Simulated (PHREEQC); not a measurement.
Part of a PHREEQC output (ion-association model, phreeqc.dat) (species under 1e-09 mol/kgw left out):

```
Initial solution 1.

-----------------------------Solution composition------------------------------

	Elements           Molality       Moles

	Na                4.500e-04   4.500e-04
	P                 2.200e-02   2.200e-02

----------------------------Description of solution----------------------------

                                       pH  =   2.131      Charge balance
                                       pe  =   4.000
    Specific Conductance (µS/cm,  90°C)  = 8058
                        Density (g/cm³)  =   0.97994
                               Volume (L)  =   1.02268
                        Activity of water  =   0.999
                 Ionic strength (mol/kgw)  =   8.595e-03
                       Mass of water (kg)  =   1.000e+00
                 Total alkalinity (eq/kg)  =  -2.155e-02
                       Temperature (°C)  =  90.00
                           Pressure (atm)  = 300.00
                  Electrical balance (eq)  =  -2.136e-14
 Percent error, 100*(Cat-|An|)/(Cat+|An|)  =  -0.00
                               Iterations  =  10
                                  Total H  = 1.110780e+02
                                  Total O  = 5.559422e+01

----------------------------Distribution of species----------------------------

                                               Log       Log       Log    mole V
   Species          Molality    Activity  Molality  Activity     Gamma  cm³/mol

   H+              8.145e-03   7.403e-03    -2.089    -2.131    -0.041      0.00
   H2O             5.551e+01   9.995e-01     1.744    -0.000     0.000     18.41
Na            4.500e-04
   Na+             4.500e-04   4.044e-04    -3.347    -3.393    -0.046      1.13
P             2.200e-02
   H3PO4           1.341e-02   1.343e-02    -1.873    -1.872     0.001     47.56
   H2PO4-          8.595e-03   7.740e-03    -2.066    -2.111    -0.045     30.50
   HPO4-2          1.754e-07   1.149e-07    -6.756    -6.940    -0.184      3.41

------------------------------Saturation indices-------------------------------

  Phase               SI** log IAP   log K(363 K, 300 atm)

  H2(g)           -12.53    -15.77   -3.24  H2
  H2O(g)           -0.08     -0.00    0.08  H2O
  O2(g)           -40.60    -43.86   -3.26  O2

**For a gas, SI = log10(fugacity). Fugacity = pressure * phi / 1 atm.
  For ideal gases, phi = 1.
```

### Question
What share of the P does its main species hold, and what mean charge does dissolved P carry?

### Answer
H3PO4 holds 61 % of the P; over all its species the charge per P is -0.39.

Precipitation was switched off in this run. Under pressure, the constants of complexes without a molar volume in the database are unreliable. Constants without temperature data keep their 25 °C values here. Rows of some solids may be left out of the saturation table. The pe isn't typed and stays at its default of 4, so the indices of metals, sulfur and redox gases mean little. Solids whose constants lack an enthalpy keep their 25 °C log K in the table. Solids without a molar volume get a wrong pressure term in the table.
